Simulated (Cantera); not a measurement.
What does this Cantera script print?

```python
import numpy as np
import cantera as ct

gas_names = """
    O2 S2
""".split()
cond_names = """
    Fe(c) FeO(s) FeS(L) Fe2O3(s) Fe3O4(s)
""".split()


def load(file, names, dense=False):
    # The tables refer to 1 bar. Condensed volumes are neglected.
    table = {s.name: s for s in ct.Species.list_from_file(file)}
    out = []
    for n in names:
        d = dict(table[n].input_data)
        d["thermo"] = dict(d["thermo"], **{"reference-pressure": 1e5})
        if dense:
            d["equation-of-state"] = {"model": "constant-volume", "density": "1e6 g/cm^3"}
        out.append(ct.Species.from_dict(d))
    return out


species = {s.name: s for s in load("nasa_gas.yaml", gas_names) + load("nasa_condensed.yaml", cond_names)}
T = 1475
g = {n: (s.thermo.h(T) - T * s.thermo.s(T)) / (ct.gas_constant * T * np.log(10)) for n, s in species.items()}
valid = cond_names  # the entries whose range holds T


def stable(la, lb):
    # potentials (over RT ln 10) of the two non-metals from log10 p(O2) and log10 p(S2) in bar
    mu = {}
    mu["O"] = (g["O2"] + la) / 2
    mu["S"] = (g["S2"] + lb) / 2
    cost = {}
    for n in valid:
        c = species[n].composition
        cost[n] = (g[n] - sum(c.get(e, 0) * m for e, m in mu.items())) / c["Fe"]
    return min(cost, key=cost.get)


results = []
for lb in [0, -1, -2, -3, -4, -5, -6, -7, -8, -9, -10, -11, -12]:
    row = [stable(la, lb) for la in [-14, -13.3, -12.6, -12, -11.3, -10.6, -9.9, -9.2, -8.5, -7.9, -7.2, -6.5, -5.8, -5.1, -4.5, -3.8, -3.1, -2.4, -1.7, -1, -0.4, 0.3, 1]]
    results.append(row)
    print(f"{lb:6.1f}  " + " ".join(f"{valid.index(n):x}" for n in row))
print("key: " + ", ".join(f"{i:x} {n}" for i, n in enumerate(valid)))
```

Result:

```
   0.0  2 2 2 2 2 2 2 2 2 2 4 4 4 4 4 4 4 3 3 3 3 3 3
  -1.0  2 2 2 2 2 2 2 2 1 4 4 4 4 4 4 4 4 3 3 3 3 3 3
  -2.0  2 2 2 2 2 2 2 1 1 4 4 4 4 4 4 4 4 3 3 3 3 3 3
  -3.0  2 2 2 2 2 2 1 1 1 4 4 4 4 4 4 4 4 3 3 3 3 3 3
  -4.0  2 2 2 2 1 1 1 1 1 4 4 4 4 4 4 4 4 3 3 3 3 3 3
  -5.0  0 0 0 1 1 1 1 1 1 4 4 4 4 4 4 4 4 3 3 3 3 3 3
  -6.0  0 0 0 1 1 1 1 1 1 4 4 4 4 4 4 4 4 3 3 3 3 3 3
  -7.0  0 0 0 1 1 1 1 1 1 4 4 4 4 4 4 4 4 3 3 3 3 3 3
  -8.0  0 0 0 1 1 1 1 1 1 4 4 4 4 4 4 4 4 3 3 3 3 3 3
  -9.0  0 0 0 1 1 1 1 1 1 4 4 4 4 4 4 4 4 3 3 3 3 3 3
 -10.0  0 0 0 1 1 1 1 1 1 4 4 4 4 4 4 4 4 3 3 3 3 3 3
 -11.0  0 0 0 1 1 1 1 1 1 4 4 4 4 4 4 4 4 3 3 3 3 3 3
 -12.0  0 0 0 1 1 1 1 1 1 4 4 4 4 4 4 4 4 3 3 3 3 3 3
key: 0 Fe(c), 1 FeO(s), 2 FeS(L), 3 Fe2O3(s), 4 Fe3O4(s)
```

Source: NASA polynomial tables (part measured, part estimated), evaluated in Cantera. FeO, FeS: taken at fixed stoichiometry. Part of the grid cannot be reached: there another gas would pass 10 bar, or a non-metal would condense.
